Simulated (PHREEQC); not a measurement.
Make-up at 20 °C: 0.039 mol/kgw FeCl3, 0.00025 mol/kgw ZnCl2, 0.0043 mol/kgw H2SO4, 0.00042 mol/kgw Na2SO4 and 0.03 mol/kgw HCl. Closed to the air; pH follows from the charge balance.

Model: ion-association model, phreeqc.dat, run in PHREEQC.

Q: Give the saturation index SI = log(IAP/K) of Halite (NaCl), Fe(OH)3(a) (Fe(OH)3), Hematite (Fe2O3), Goethite (FeOOH), before anything precipitates. Which could form?

A: Halite -5.81; Fe(OH)3(a) -3.08; Hematite +7.25; Goethite +2.63. Supersaturated: Hematite, Goethite. (pH 1.50.)
